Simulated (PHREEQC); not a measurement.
Part of a PHREEQC output (ion-association model, wateq4f.dat) (species under 1e-09 mol/kgw left out):

```
Initial solution 1.

-----------------------------Solution composition------------------------------

	Elements           Molality       Moles

	C(4)              5.300e-02   5.300e-02
	Cl                1.600e-01   1.600e-01
	Li                1.600e-01   1.600e-01
	Na                9.100e-02   9.100e-02

----------------------------Description of solution----------------------------

                                       pH  =  10.247      Charge balance
                                       pe  =   4.000
                        Activity of water  =   0.992
                 Ionic strength (mol/kgw)  =   2.696e-01
                       Mass of water (kg)  =   1.000e+00
                 Total alkalinity (eq/kg)  =   9.100e-02
                       Total CO2 (mol/kg)  =   5.300e-02
                       Temperature (°C)  =  20.00
                  Electrical balance (eq)  =  -3.115e-10
 Percent error, 100*(Cat-|An|)/(Cat+|An|)  =  -0.00
                               Iterations  =   7
                                  Total H  = 1.110278e+02
                                  Total O  = 5.566539e+01

----------------------------Distribution of species----------------------------

                                               Log       Log       Log    mole V
   Species          Molality    Activity  Molality  Activity     Gamma  cm³/mol

   OH-             1.738e-04   1.190e-04    -3.760    -3.925    -0.165     (0)
   H2O             5.551e+01   9.923e-01     1.744    -0.003     0.000     18.05
C(4)          5.300e-02
   CO3-2           2.839e-02   8.049e-03    -1.547    -2.094    -0.547     (0)
   HCO3-           1.483e-02   1.082e-02    -1.829    -1.966    -0.137     (0)
   NaCO3-          9.437e-03   6.886e-03    -2.025    -2.162    -0.137     (0)
   NaHCO3          3.396e-04   3.614e-04    -3.469    -3.442     0.027     (0)
   CO2             1.398e-06   1.488e-06    -5.854    -5.827     0.027     (0)
Cl            1.600e-01
   Cl-             1.600e-01   1.106e-01    -0.796    -0.956    -0.161     (0)
Li            1.600e-01
   Li+             1.600e-01   1.186e-01    -0.796    -0.926    -0.130     (0)
Na            9.100e-02
   Na+             8.122e-02   5.938e-02    -1.090    -1.226    -0.136     (0)
   NaCO3-          9.437e-03   6.886e-03    -2.025    -2.162    -0.137     (0)
   NaHCO3          3.396e-04   3.614e-04    -3.469    -3.442     0.027     (0)

------------------------------Saturation indices-------------------------------

  Phase               SI** log IAP   log K(293 K,   1 atm)

  CO2(g)           -4.42     -5.83   -1.41  CO2
  H2(g)           -28.49    -31.62   -3.13  H2
  H2O(g)           -1.64     -0.00    1.64  H2O
  Halite           -3.75     -2.18    1.57  NaCl
  Nahcolite        -2.60     -3.19   -0.59  NaHCO3
  Natron           -3.07     -4.58   -1.51  Na2CO3:10H2O
  O2(g)           -27.93    -30.78   -2.85  O2
  Thermonatrite    -4.71     -4.55    0.16  Na2CO3:H2O
  Trona            -7.18     -7.75   -0.57  NaHCO3:Na2CO3:2H2O

**For a gas, SI = log10(fugacity). Fugacity = pressure * phi / 1 atm.
  For ideal gases, phi = 1.
```

What share of the Na does its main species hold, and what mean charge does dissolved Na carry?

Na+ holds 89 % of the Na; over all its species the charge per Na is 0.79.

This is a speciation only: nothing precipitates in the calculation. Rows of some solids may be left out of the saturation table. The pe isn't typed and stays at its default of 4, so the indices of metals, sulfur and redox gases mean little.
